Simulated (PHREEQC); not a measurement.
1.6 mol of Quartz (SiO2) reacts with 1 kg of water at 10 °C by the database's rate law, with 62 m² per mol, salt factor 1. Oxygen alone is held at its pressure in air (log pO2 = -0.68). CO2 from the air is kept out. No other solid was allowed to form.

Base run: PHREEQC, ion-association model, phreeqc.dat. Each further column changes one thing. The table gives dissolved Si (mol/kgw).

| time (s) | base | surface area ten times larger | temperature from 10 to 25 °C |
|---|---|---|---|
| 3000 | 8.84e-10 | 8.84e-9 | 6.05e-9 |
| 4750 | 1.40e-9 | 1.40e-8 | 9.57e-9 |
| 7540 | 2.22e-9 | 2.22e-8 | 1.52e-8 |
| 11900 | 3.51e-9 | 3.50e-8 | 2.40e-8 |
| 30000 | 8.84e-9 | 8.83e-8 | 6.05e-8 |
| 47500 | 1.40e-8 | 1.40e-7 | 9.57e-8 |
| 75400 | 2.22e-8 | 2.22e-7 | 1.52e-7 |
| 119000 | 3.50e-8 | 3.49e-7 | 2.40e-7 |
| 189000 | 5.57e-8 | 5.54e-7 | 3.80e-7 |
| 300000 | 8.83e-8 | 8.76e-7 | 6.03e-7 |
| 754000 | 2.22e-7 | 2.18e-6 | 1.51e-6 |
| 1190000 | 3.49e-7 | 3.40e-6 | 2.37e-6 |
| 1890000 | 5.54e-7 | 5.32e-6 | 3.74e-6 |
| 3000000 | 8.76e-7 | 8.22e-6 | 5.87e-6 |

Constants without temperature data keep their 25 °C values here.
